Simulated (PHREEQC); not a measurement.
Model water analysis in mmol/kgw, 78 °C, pH 6.63, pe -1.9: Na 0.000355; K 3.85e-06; Ca 0.000217; Mg 0.000376; Cl 0.000493; S(6) 0.000122; Alkalinity (meq/kgw) 0.000811; Zn 3.78e-07; Br 9.5e-07; F 3.21e-07; Si 1.86e-06.

Na is adjusted to close the charge balance.
Valence states are taken as typed.

Equilibrium calculation in PHREEQC: ion-association model, wateq4f.dat.

Task: Give the saturation index SI = log(IAP/K) of Chalcedony (SiO2), Zincite(c) (ZnO), Quartz (SiO2), before anything precipitates. Which could form?

Result: Chalcedony -5.70; Zincite(c) -4.95; Quartz -5.41. All of them are undersaturated.

Away from 25 °C the constants follow the database's enthalpies or fits; those with neither stay at their 25 °C values. SiF6-2 is the database's only silicon fluoride.

A positive SI says that a solid can form, not how fast.
